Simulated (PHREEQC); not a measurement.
0.1 mol of Ag3PO4 (Ag3PO4) is brought to equilibrium with 1 kg of water, with rising amounts of (CH3)4NCl, at 25 °C. Oxygen is held at 0.21 atm. The system is closed to CO2. Only these solids could form: Ag3PO4, Cerargyrite, Ag2O.

Computed with PHREEQC (ion-association model, wateq4f.dat).

Task: Predict pH, dissolved Ag (mol/kgw) at (CH3)4NCl added (mol) = 0.00208, 0.00833, 0.0125, 0.0167, 0.0229.

Result: 
```json
[
 {"(CH3)4NCl added (mol)": "0.00208", "pH": "10.46", "dissolved Ag (mol/kgw)": "7.40e-5"},
 {"(CH3)4NCl added (mol)": "0.00833", "pH": "10.72", "dissolved Ag (mol/kgw)": "4.38e-5"},
 {"(CH3)4NCl added (mol)": "0.0125", "pH": "10.79", "dissolved Ag (mol/kgw)": "3.85e-5"},
 {"(CH3)4NCl added (mol)": "0.0167", "pH": "10.84", "dissolved Ag (mol/kgw)": "3.54e-5"},
 {"(CH3)4NCl added (mol)": "0.0229", "pH": "10.89", "dissolved Ag (mol/kgw)": "3.25e-5"}
]
```

(CH3)4N+ isn't in the database: it is added as a free cation with an ion size of 4 Å. H3PO4, which wateq4f.dat lacks, is added to it with the constant of phreeqc.dat. The database has no phosphate complexes of Ag.
